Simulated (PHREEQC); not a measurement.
Part of a PHREEQC output (ion-association model, wateq4f.dat) (species under 1e-09 mol/kgw left out):

```
Initial solution 1.

-----------------------------Solution composition------------------------------

	Elements           Molality       Moles

	B                 1.800e-04   1.800e-04
	Cl                3.600e-01   3.600e-01
	Cu(2)             1.800e-01   1.800e-01
	F                 7.200e-04   7.200e-04
	Na                8.200e-04   8.200e-04
	S(6)              4.100e-04   4.100e-04

----------------------------Description of solution----------------------------

                                       pH  =   3.351      Charge balance
                                       pe  =   4.000
                        Activity of water  =   0.991
                 Ionic strength (mol/kgw)  =   4.703e-01
                       Mass of water (kg)  =   1.000e+00
                 Total alkalinity (eq/kg)  =  -7.200e-04
                       Temperature (°C)  =  25.00
                  Electrical balance (eq)  =   5.626e-12
 Percent error, 100*(Cat-|An|)/(Cat+|An|)  =   0.00
                               Iterations  =   8
                                  Total H  = 1.110137e+02
                                  Total O  = 5.550840e+01

----------------------------Distribution of species----------------------------

                                               Log       Log       Log    mole V
   Species          Molality    Activity  Molality  Activity     Gamma  cm³/mol

   H+              5.808e-04   4.452e-04    -3.236    -3.351    -0.116      0.00
   H2O             5.551e+01   9.914e-01     1.744    -0.004     0.000     18.07
B             1.800e-04
   H3BO3           1.796e-04   2.001e-04    -3.746    -3.699     0.047     (0)
   BF2(OH)2-       3.475e-07   2.076e-07    -6.459    -6.683    -0.224     (0)
   BF3OH-          3.981e-08   2.378e-08    -7.400    -7.624    -0.224     (0)
   BF(OH)3-        3.103e-08   1.854e-08    -7.508    -7.732    -0.224     (0)
   BF4-            1.695e-08   1.012e-08    -7.771    -7.995    -0.224     (0)
Cl            3.600e-01
   Cl-             3.239e-01   2.098e-01    -0.490    -0.678    -0.189     (0)
   CuCl+           3.190e-02   2.089e-02    -1.496    -1.680    -0.184     (0)
   CuCl2           2.112e-03   2.354e-03    -2.675    -2.628     0.047     (0)
   CuCl3-          2.676e-06   1.752e-06    -5.572    -5.756    -0.184     (0)
   CuCl4-2         8.382e-09   1.843e-09    -8.077    -8.735    -0.658     (0)
Cu(2)         1.800e-01
   Cu+2            1.455e-01   3.698e-02    -0.837    -1.432    -0.595     (0)
   CuCl+           3.190e-02   2.089e-02    -1.496    -1.680    -0.184     (0)
   CuCl2           2.112e-03   2.354e-03    -2.675    -2.628     0.047     (0)
   CuSO4           2.396e-04   2.670e-04    -3.621    -3.573     0.047     (0)
   CuF+            2.140e-04   1.566e-04    -3.670    -3.805    -0.136     (0)
   CuCl3-          2.676e-06   1.752e-06    -5.572    -5.756    -0.184     (0)
   CuOH+           1.258e-06   8.237e-07    -5.900    -6.084    -0.184     (0)
   Cu2(OH)2+2      1.034e-06   2.969e-07    -5.985    -6.527    -0.542     (0)
   CuCl4-2         8.382e-09   1.843e-09    -8.077    -8.735    -0.658     (0)
   Cu(OH)2         3.439e-09   3.832e-09    -8.464    -8.417     0.047     (0)
F             7.200e-04
   F-              3.651e-04   2.327e-04    -3.438    -3.633    -0.196     (0)
   CuF+            2.140e-04   1.566e-04    -3.670    -3.805    -0.136     (0)
   HF              1.394e-04   1.554e-04    -3.856    -3.809     0.047     (0)
   BF2(OH)2-       3.475e-07   2.076e-07    -6.459    -6.683    -0.224     (0)
   HF2-            2.176e-07   1.387e-07    -6.662    -6.858    -0.196     (0)
   NaF             6.995e-08   7.795e-08    -7.155    -7.108     0.047     (0)
   H2F2            5.645e-08   6.290e-08    -7.248    -7.201     0.047     (0)
   BF3OH-          3.981e-08   2.378e-08    -7.400    -7.624    -0.224     (0)
   BF(OH)3-        3.103e-08   1.854e-08    -7.508    -7.732    -0.224     (0)
   BF4-            1.695e-08   1.012e-08    -7.771    -7.995    -0.224     (0)
Na            8.200e-04
   Na+             8.198e-04   5.821e-04    -3.086    -3.235    -0.149     (0)
   NaSO4-          1.483e-07   1.032e-07    -6.829    -6.987    -0.158     (0)
   NaF             6.995e-08   7.795e-08    -7.155    -7.108     0.047     (0)
S(6)          4.100e-04
   CuSO4           2.396e-04   2.670e-04    -3.621    -3.573     0.047     (0)
   SO4-2           1.680e-04   3.536e-05    -3.775    -4.452    -0.677     (0)
   HSO4-           2.283e-06   1.530e-06    -5.642    -5.815    -0.174     (0)
   NaSO4-          1.483e-07   1.032e-07    -6.829    -6.987    -0.158     (0)

------------------------------Saturation indices-------------------------------

  Phase               SI** log IAP   log K(298 K,   1 atm)

  Antlerite        -3.65      4.64    8.29  Cu3(OH)4SO4
  Atacamite        -0.84      6.50    7.34  Cu2(OH)3Cl
  Brochantite      -5.43      9.91   15.34  Cu4(OH)6SO4
  Chalcanthite     -3.26     -5.90   -2.64  CuSO4:5H2O
  Cu(OH)2          -3.38      5.26    8.64  Cu(OH)2
  CuF2             -8.08     -8.70   -0.62  CuF2
  CuF2:2H2O        -4.16     -8.71   -4.55  CuF2:2H2O
  CuOCuSO4        -12.15     -0.62   11.53  CuO:CuSO4
  CuSO4            -8.89     -5.88    3.01  CuSO4
  H2(g)           -14.70    -17.85   -3.15  H2
  H2O(g)           -1.51     -0.00    1.51  H2O
  Halite           -5.50     -3.91    1.58  NaCl
  Langite          -6.89      9.90   16.79  Cu4(OH)6SO4:H2O
  Melanothallite   -6.52     -2.79    3.73  CuCl2
  Mirabilite       -9.85    -10.96   -1.11  Na2SO4:10H2O
  O2(g)           -53.79    -56.68   -2.89  O2
  Tenorite         -2.35      5.27    7.62  CuO
  Thenardite      -10.74    -10.92   -0.18  Na2SO4

**For a gas, SI = log10(fugacity). Fugacity = pressure * phi / 1 atm.
  For ideal gases, phi = 1.
```

Question: What share of the Cl does its main species hold, and what mean charge does dissolved Cl carry?

Answer: Cl- holds 90 % of the Cl; over all its species the charge per Cl is -0.81.

Precipitation was switched off in this run. Complexes and solids missing from the database can't appear. Real BF4- forms and hydrolyses slowly; the run takes it at equilibrium. Rows of some solids may be left out of the saturation table. The pe isn't typed and stays at its default of 4, so the indices of metals, sulfur and redox gases mean little.
